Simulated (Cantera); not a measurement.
An isothermal, constant-pressure homogeneous reactor starts with C2H4 : O2 : N2 = 0.017 : 0.0072 : 1 (molar parts), equivalence ratio 7.1, at 1100 K and 760 Torr. Integrator tolerance rtol = 1e-08.

Model: GRI-Mech 3.0 (53 species, 325 reactions), integrated in Cantera. GRI-Mech 3.0 was tuned for natural gas; its chemistry of ethylene as a main component is partial and can be far from experiment. GRI-Mech 3.0 stops at C3 and has no aromatics, soot or wall deposition, so with more carbon than oxygen in the feed, carbon stays in small species such as C2H2 where larger ones or solid carbon would form.

### Question
What does this change do: O2 0.0072 to 0.0025 parts?

### Answer
```tsv
quantity	before	after
x(C2H4) at 30.0 s	0.00464 (gas-phase equilibrium 0.000485)	0.00581 (gas-phase equilibrium 0.000964)
x(O2) at 30.0 s	<1e-12 (gas-phase equilibrium <1e-12)	<1e-12 (gas-phase equilibrium <1e-12)
x(NO) at 30.0 s	1.76e-11 (gas-phase equilibrium <1e-12)	7.33e-12 (gas-phase equilibrium <1e-12)
x(CO) at 30.0 s	0.00968 (gas-phase equilibrium 0.0139)	0.00388 (gas-phase equilibrium 0.00485)
x(NO2) at 30.0 s	<1e-12 (gas-phase equilibrium <1e-12)	<1e-12 (gas-phase equilibrium <1e-12)
```
